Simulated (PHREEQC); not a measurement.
A made-up water analysis in mg/L, 91 °C, pH 6.27, pe 1.2: Na 4.97; K 0.232; Ca 11.7; Mg 2.32; Cl 3.91; S(6) as SO4 28.9; Alkalinity as HCO3 20.1; Br 0.0156; F 0.00658; Ba 1.34; Si as SiO2 0.0765; Li 0.00471.

Cl is adjusted to close the charge balance.
Valence states are taken as typed.

The numbers come from PHREEQC with the ion-association model, wateq4f.dat.

```yaml
ionic_strength: 0.00159 mol/kgw
```

```
species  molality  activity   log γ
-------  --------  --------  ------
CO2      0.000403  0.000403   0.000
HCO3-    0.000327  0.000311  -0.022
Ca+2     0.000274  0.000224  -0.087
SO4-2    0.000269  0.000220  -0.088
Na+      0.000216  0.000205  -0.022
Cl-       8.54e-5   8.11e-5  -0.022
Mg+2      8.11e-5   6.64e-5  -0.087
CaSO4     1.63e-5   1.63e-5   0.000
MgSO4     1.38e-5   1.38e-5   0.000
Ba+2      8.78e-6   7.18e-6  -0.088
```

Precipitation was switched off in this run. The solution is supersaturated, for example in Barite, so a real one may precipitate; this is no full list. Species that the database lacks are ignored. At this temperature some constants are extrapolated from 25 °C, and those without enthalpy data are left unchanged. SiF6-2 is the database's only silicon fluoride.
